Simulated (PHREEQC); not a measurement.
Part of a PHREEQC output (ion-association model, wateq4f.dat) (species under 1e-09 mol/kgw left out):

```
Initial solution 1.

-----------------------------Solution composition------------------------------

	Elements           Molality       Moles

	Cl                4.900e-02   4.900e-02
	Cu(2)             1.200e-02   1.200e-02

----------------------------Description of solution----------------------------

                                       pH  =   1.675      Charge balance
                                       pe  =   4.000
                        Activity of water  =   0.999
                 Ionic strength (mol/kgw)  =   5.871e-02
                       Mass of water (kg)  =   1.000e+00
                 Total alkalinity (eq/kg)  =  -2.500e-02
                       Temperature (°C)  =  37.00
                  Electrical balance (eq)  =   8.931e-13
 Percent error, 100*(Cat-|An|)/(Cat+|An|)  =   0.00
                               Iterations  =   8
                                  Total H  = 1.110374e+02
                                  Total O  = 5.550622e+01

----------------------------Distribution of species----------------------------

                                               Log       Log       Log    mole V
   Species          Molality    Activity  Molality  Activity     Gamma  cm³/mol

   H+              2.500e-02   2.111e-02    -1.602    -1.675    -0.073      0.00
   H2O             5.551e+01   9.986e-01     1.744    -0.001     0.000     18.14
Cl            4.900e-02
   Cl-             4.784e-02   3.820e-02    -1.320    -1.418    -0.098     (0)
   CuCl+           1.116e-03   8.957e-04    -2.952    -3.048    -0.096     (0)
   CuCl2           2.054e-05   2.082e-05    -4.687    -4.682     0.006     (0)
   CuCl3-          4.314e-09   3.461e-09    -8.365    -8.461    -0.096     (0)
Cu(2)         1.200e-02
   Cu+2            1.086e-02   4.952e-03    -1.964    -2.305    -0.341     (0)
   CuCl+           1.116e-03   8.957e-04    -2.952    -3.048    -0.096     (0)
   CuCl2           2.054e-05   2.082e-05    -4.687    -4.682     0.006     (0)
   CuCl3-          4.314e-09   3.461e-09    -8.365    -8.461    -0.096     (0)
   CuOH+           2.919e-09   2.342e-09    -8.535    -8.630    -0.096     (0)

------------------------------Saturation indices-------------------------------

  Phase               SI** log IAP   log K(310 K,   1 atm)

  Atacamite        -7.81     -1.00    6.81  Cu2(OH)3Cl
  Cu(OH)2          -7.16      1.04    8.21  Cu(OH)2
  H2(g)           -11.35    -14.55   -3.20  H2
  H2O(g)           -1.21     -0.00    1.21  H2O
  Melanothallite   -8.52     -5.14    3.38  CuCl2
  O2(g)           -56.59    -59.56   -2.97  O2
  Tenorite         -6.14      1.05    7.19  CuO

**For a gas, SI = log10(fugacity). Fugacity = pressure * phi / 1 atm.
  For ideal gases, phi = 1.
```

### Question
What share of the Cl does its main species hold, and what mean charge does dissolved Cl carry?

### Answer
Cl- holds 98 % of the Cl; over all its species the charge per Cl is -0.95.

This is a speciation only: nothing precipitates in the calculation. At this temperature some constants are extrapolated from 25 °C, and those without enthalpy data are left unchanged. Rows of some solids may be left out of the saturation table. The pe isn't typed and stays at its default of 4, so the indices of metals, sulfur and redox gases mean little. Solids whose constants lack an enthalpy keep their 25 °C log K in the table.
